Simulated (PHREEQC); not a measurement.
Part of a PHREEQC output (ion-association model, wateq4f.dat) (species under 1e-09 mol/kgw left out):

```
Initial solution 1.

-----------------------------Solution composition------------------------------

	Elements           Molality       Moles

	As(5)             1.100e-02   1.100e-02
	Cl                1.000e-03   1.000e-03
	Na                1.000e-03   1.000e-03

----------------------------Description of solution----------------------------

                                       pH  =   2.283      Charge balance
                                       pe  =   4.000
                        Activity of water  =   1.000
                 Ionic strength (mol/kgw)  =   6.632e-03
                       Mass of water (kg)  =   1.000e+00
                 Total alkalinity (eq/kg)  =  -1.100e-02
                       Temperature (°C)  =  25.00
                  Electrical balance (eq)  =   1.354e-16
 Percent error, 100*(Cat-|An|)/(Cat+|An|)  =   0.00
                               Iterations  =  10
                                  Total H  = 1.110454e+02
                                  Total O  = 5.555022e+01

----------------------------Distribution of species----------------------------

                                               Log       Log       Log    mole V
   Species          Molality    Activity  Molality  Activity     Gamma  cm³/mol

   H+              5.632e-03   5.214e-03    -2.249    -2.283    -0.033      0.00
   H2O             5.551e+01   9.997e-01     1.744    -0.000     0.000     18.07
As(5)         1.100e-02
   H2AsO4-         5.632e-03   5.167e-03    -2.249    -2.287    -0.037     (0)
   H3AsO4          5.368e-03   5.376e-03    -2.270    -2.270     0.001     (0)
   HAsO4-2         9.675e-08   6.856e-08    -7.014    -7.164    -0.150     (0)
Cl            1.000e-03
   Cl-             1.000e-03   9.165e-04    -3.000    -3.038    -0.038     (0)
Na            1.000e-03
   Na+             1.000e-03   9.183e-04    -3.000    -3.037    -0.037     (0)

------------------------------Saturation indices-------------------------------

  Phase               SI** log IAP   log K(298 K,   1 atm)

  As2O5(cr)       -12.77     -4.54    8.23  As2O5
  H2(g)           -12.57    -15.72   -3.15  H2
  H2O(g)           -1.51     -0.00    1.51  H2O
  Halite           -7.66     -6.07    1.58  NaCl
  O2(g)           -58.06    -60.95   -2.89  O2

**For a gas, SI = log10(fugacity). Fugacity = pressure * phi / 1 atm.
  For ideal gases, phi = 1.
```

### Question
What share of the As does its main species hold, and what mean charge does dissolved As carry?

### Answer
H2AsO4- holds 51 % of the As; over all its species the charge per As is -0.51.

This is a speciation only: nothing precipitates in the calculation. Species that the database lacks are ignored. Rows of some solids may be left out of the saturation table. The pe isn't typed and stays at its default of 4, so the indices of metals, sulfur and redox gases mean little.
